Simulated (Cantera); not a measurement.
Feed: 1 mol Si, 4.6 mol HBr, 0.39 mol H2, held at 1002 °C and 1.00 Torr.

Equilibrium computed with Cantera from the NASA thermochemical tables; the gas is ideal and each condensed phase is pure. Candidate condensed phases: Br2, Si; 19 gas species. The tables' values for SiBr3 are old estimates; treat these amounts as uncertain. Equilibrium is a limit: real reactors are often held back by kinetics, nucleation or transport.

Base state: HBr 0.455, H2 0.332, SiBr2 0.161, SiBr4 0.0353, SiBr3 0.0110, Br 0.00435, SiHBr3 0.000633, H 1.16e-5 (mole fractions); condensed: gas only.

**Question.** What changes in the equilibrium state with this change: HBr from 4.6 to 15 mol?

**Answer.** 
```csv
species,before,after
HBr,0.455,0.782
H2,0.332,0.139
SiBr4,0.0353,0.0380
SiBr2,0.161,0.0246
Br,0.00435,0.0115
SiBr3,0.0110,0.00447
Br2,4.67e-6,3.29e-5
SiHBr3,0.000633,0.000166
```
